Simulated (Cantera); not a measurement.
Standard-state values (1 bar) from the NASA 1993 polynomials, evaluated with Cantera. Values are per mole of reaction as written; species without (g) are pure solids or liquids, kept so even where they would boil at 1 bar.

2 CO₂(g) + 3 S₂(g) = 2 SO₂(g) + 2 CS₂(g)

```tsv
T (K)	ΔH° (kJ)	ΔS° (J/K)	ΔG° (kJ)	log10 K
425	[?]	[?]	[?]	[?]
525	[?]	[?]	[?]	[?]
625	[?]	[?]	[?]	[?]
725	[?]	[?]	[?]	[?]
825	44.4	-136.3	156.8	-9.93
```

### Question
Fill in the missing entries.

### Answer

- 425, ΔH° (kJ): 42.1
- 425, ΔS° (J/K): -139.8
- 425, ΔG° (kJ): 101.6
- 425, log10 K: -12.48
- 525, ΔH° (kJ): 42.5
- 525, ΔS° (J/K): -139.1
- 525, ΔG° (kJ): 115.5
- 525, log10 K: -11.49
- 625, ΔH° (kJ): 43.0
- 625, ΔS° (J/K): -138.2
- 625, ΔG° (kJ): 129.4
- 625, log10 K: -10.81
- 725, ΔH° (kJ): 43.7
- 725, ΔS° (J/K): -137.2
- 725, ΔG° (kJ): 143.2
- 725, log10 K: -10.31
